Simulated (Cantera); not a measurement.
## Equilibrium for silicon carbide growth: SiH2Cl2 + C2H4 + H2

A closed system holds: 1 mol SiH2Cl2, 0.0074 mol C2H4, a varied amount of H2, held at 0.0240 bar.

These are equilibrium values from Cantera (NASA tables, ideal gas, pure condensed phases), not measurements of a reactor. Candidate condensed phases: C, C6H6, C7H8, C8H18, Si, SiC; 109 gas species. Mutual solubility and eutectic melting of coexisting phases are not modelled. The tables' values for SiCl3 are old estimates. Rates play no part.

Stable condensed phases:

```
T in K \ n(H2) in mol
         1.3 2.3 4.1 7.3  13  23  40  71 120 220 390
   2475    A   A   A   A   A   A   A   A   A   A   A
   2375    B   B   A   A   A   A   A   A   A   A   A
   2275    C   C   B   B   B   A   A   A   A   A   A
   2175    C   C   C   C   C   B   B   A   A   A   A
   2075    C   C   C   C   C   C   C   C   B   A   A
   1975    C   C   C   C   C   C   C   C   C   C   C
   1875    C   C   C   C   C   C   C   C   C   C   C
   1775    C   C   C   C   C   C   C   C   C   C   C
   1675    C   C   C   C   C   C   C   C   C   C   C
   1575    C   C   C   C   C   C   C   C   C   C   C
   1475    C   C   C   C   C   C   C   C   C   C   C
   1375    C   C   C   C   C   C   C   C   C   C   C
```

A: gas only; B: Si; C: Si + SiC.
